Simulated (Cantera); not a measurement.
# Reactions in the system N-O-Si

Standard-state values (1 bar) from the NASA 1993 polynomials, evaluated with Cantera. Values are per mole of reaction as written; species without (g) are pure solids or liquids, kept so even where they would boil at 1 bar.

6 SiO(g) + 8 NO(g) = 2 Si3N4 + 7 O2(g)

```
T (K)  ΔH° (kJ)  ΔS° (J/K)  ΔG° (kJ)  log10 K
-----  --------  ---------  --------  -------
898     -1598.3    -1266.7    -460.8    26.80
1048    -1587.5    -1255.6    -271.6    13.54
1198    -1574.8    -1244.3     -84.1     3.67
1348    -1560.5    -1233.0     101.7    -3.94
1498    -1545.1    -1222.2     285.8    -9.97
1648    -1528.8    -1211.8     468.3   -14.84
1798    -1511.9    -1202.0     649.4   -18.86
1948    -1494.5    -1192.8     829.0   -22.23
2098    -1476.8    -1184.0    1007.2   -25.08
```

2 N(g) + Si(g) + SiO(g) = Si2N2O

| T (K) | ΔH° (kJ) | ΔS° (J/K) | ΔG° (kJ) | log10 K |
|---|---|---|---|---|
| 898 | -2238.4 | -637.0 | -1666.4 | 96.93 |
| 1048 | -2235.5 | -634.0 | -1571.0 | 78.30 |
| 1198 | -2232.1 | -631.0 | -1476.2 | 64.36 |
| 1348 | -2228.5 | -628.1 | -1381.7 | 53.54 |
| 1498 | -2224.5 | -625.3 | -1287.7 | 44.90 |
| 1648 | -2220.2 | -622.6 | -1194.1 | 37.85 |
| 1798 | -2215.7 | -620.0 | -1100.9 | 31.98 |
| 1948 | -2210.9 | -617.4 | -1008.1 | 27.03 |
| 2098 | -2205.8 | -614.9 | -915.7 | 22.80 |
